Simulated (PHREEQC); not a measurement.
Predominance of Ag at 25 °C: total Ag 4e-06 mol/kgw, in an inert sodium salt; pH is set by adding NaOH or an inert acid, and the ionic strength runs from 0.010 to 0.15 mol/kgw over the map. No CO2 enters from the air. The second axis is pe, inside the stability field of water, with full redox equilibrium. Only these solids could form: Ag2O, AgMetal.  Each point names the form that holds most of the Ag.

Model: ion-association model, wateq4f.dat, run in PHREEQC.

Question: Which form predominates at each of these points? (1) pH 9, pe 10 (Eh 0.59 V); (2) pH 3, pe 13 (Eh 0.77 V); (3) pH 13, pe 1 (Eh 0.06 V).

Answer: (1) Ag+; (2) Ag+; (3) AgMetal (solid).

Phases and species missing from the database can't appear, and slow reactions may keep a real system off this map.
